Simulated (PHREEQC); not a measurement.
Part of a PHREEQC output (ion-association model, phreeqc.dat) (species under 1e-09 mol/kgw left out):

```
Initial solution 1.

-----------------------------Solution composition------------------------------

	Elements           Molality       Moles

	Na                1.400e-02   1.400e-02
	Si                1.400e-05   1.400e-05

----------------------------Description of solution----------------------------

                                       pH  =  12.087      Charge balance
                                       pe  =   4.000
    Specific Conductance (µS/cm,  25°C)  = 3194
                        Density (g/cm³)  =   0.99768
                               Volume (L)  =   1.00289
                        Activity of water  =   1.000
                 Ionic strength (mol/kgw)  =   1.400e-02
                       Mass of water (kg)  =   1.000e+00
                 Total alkalinity (eq/kg)  =   1.400e-02
                       Temperature (°C)  =  25.00
                  Electrical balance (eq)  =   6.939e-18
 Percent error, 100*(Cat-|An|)/(Cat+|An|)  =   0.00
                               Iterations  =  10
                                  Total H  = 1.110265e+02
                                  Total O  = 5.552026e+01

----------------------------Distribution of species----------------------------

                                               Log       Log       Log    mole V
   Species          Molality    Activity  Molality  Activity     Gamma  cm³/mol

   OH-             1.398e-02   1.237e-02    -1.854    -1.907    -0.053     -4.01
   H2O             5.551e+01   9.995e-01     1.744    -0.000     0.000     18.07
Na            1.400e-02
   Na+             1.400e-02   1.245e-02    -1.854    -1.905    -0.051     -1.35
Si            1.400e-05
   H3SiO4-         1.248e-05   1.107e-05    -4.904    -4.956    -0.052     28.06
   H2SiO4-2        1.458e-06   9.208e-07    -5.836    -6.036    -0.200     (0)
   H4SiO4          6.116e-08   6.136e-08    -7.214    -7.212     0.001     52.08

------------------------------Saturation indices-------------------------------

  Phase               SI** log IAP   log K(298 K,   1 atm)

  Chalcedony       -3.66     -7.21   -3.55  SiO2
  H2(g)           -32.22    -35.32   -3.10  H2
  H2O(g)           -1.50     -0.00    1.50  H2O
  O2(g)           -18.84    -21.73   -2.89  O2
  Quartz           -3.23     -7.21   -3.98  SiO2
  SiO2(a)          -4.50     -7.21   -2.71  SiO2

**For a gas, SI = log10(fugacity). Fugacity = pressure * phi / 1 atm.
  For ideal gases, phi = 1.
```

### Question
What share of the Si does its main species hold, and what mean charge does dissolved Si carry?

### Answer
H3SiO4- holds 89 % of the Si; over all its species the charge per Si is -1.10.

This is a speciation only: nothing precipitates in the calculation. Species that the database lacks are ignored. Rows of some solids may be left out of the saturation table. The pe isn't typed and stays at its default of 4, so the indices of metals, sulfur and redox gases mean little.
